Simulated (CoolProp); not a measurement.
The fluid at 293.15 K and 10.2 MPa flows at 0.073 m/s in a round tube of 50 mm bore and 45 µm roughness, fully developed (64/Re and Nu = 3.66 if laminar; Colebrook and Gnielinski if turbulent). The same conditions are run with several fluids, on thermodynamics alone (safety and materials aside).

The numbers come from the reference Helmholtz-energy equation of state of each fluid (R22: Kamei 1995; CHF3 (R23): Penoncello 2003; R125: Lemmon 2005; R1234yf: Lemmon 2022; ethane: Bücker 2006) in CoolProp.

Question: Rank R22, CHF3 (R23), R125, R1234yf, ethane by Reynolds number, highest first.

Answer: CHF3 (R23) (41300), R22 (29100), ethane (25100), R125 (24600), R1234yf (22200)

```
fluid       Darcy friction factor  pressure drop (Pa/m)  heat-transfer coefficient (W/(m² K))  mass flow (kg/h)
----------  ---------------------  --------------------  ------------------------------------  ----------------
R22                        0.0259                  1.73                                   235               647
CHF3 (R23)                 0.0244                  1.32                                   264               522
R125                       0.0267                  1.85                                   194               672
R1234yf                    0.0272                  1.68                                   183               599
ethane                     0.0266                 0.562                                   207               205
```

Transport values come from each fluid's own correlations; those of R22, R1234yf are estimates that may be off by 10 % or more.
